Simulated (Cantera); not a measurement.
Feed: 1 mol Ti(NMe₂)₄, 1.3 mol CH₄, 15 mol N₂, held at 1.00 Torr.

Equilibrium computed with Cantera from the NASA thermochemical tables; the gas is ideal and each condensed phase is pure. Candidate condensed phases: C, C₆H₆, C₇H₈, C₈H₁₈, Ti, TiC, TiN; 93 gas species. The feed counts by its element totals alone. TiC: taken at fixed stoichiometry. Equilibrium is a limit: real reactors are often held back by kinetics, nucleation or transport.

Q: At 1473 K, list the 4 most abundant gas species with their mole fractions, and the condensed phases.

A: N₂ 0.538, H₂ 0.462, HCN 0.000434, H 0.000235. Condensed: C(graphite) + TiC(s).
